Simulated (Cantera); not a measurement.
Source: NASA polynomial tables (part measured, part estimated), evaluated in Cantera. Values are per mole of reaction as written; species without (g) are pure solids or liquids, kept so even where they would boil at 1 bar.

6 Li + 2 NO2(g) ⇌ 3 Li2O + N2O(g), with ΔH° = -1782.9 kJ and ΔS° = -321.4 J/K at 300 K.

Task: How far is the shortcut ΔG° ≈ ΔH°(300 K) − T·ΔS°(300 K) from the full temperature-dependent value at 1700, 1775, 1850, 1925, 2000 K?

Result: 
```csv
T (K),shortcut (kJ),full (kJ),difference (kJ),difference in log10 K,condensed phases
1700,-1236.6,-1191.3,-45.3,1.39,"Li(l), Li2O(s)"
1775,-1212.5,-1166.3,-46.1,1.36,"Li(l), Li2O(s)"
1850,-1188.4,-1142.3,-46.1,1.30,"Li(l), Li2O(l)"
1925,-1164.3,-1124.9,-39.4,1.07,"Li(l), Li2O(l)"
2000,-1140.2,-1107.6,-32.5,0.85,"Li(l), Li2O(l)"
```
The shortcut ignores heat capacities and the phase changes listed.
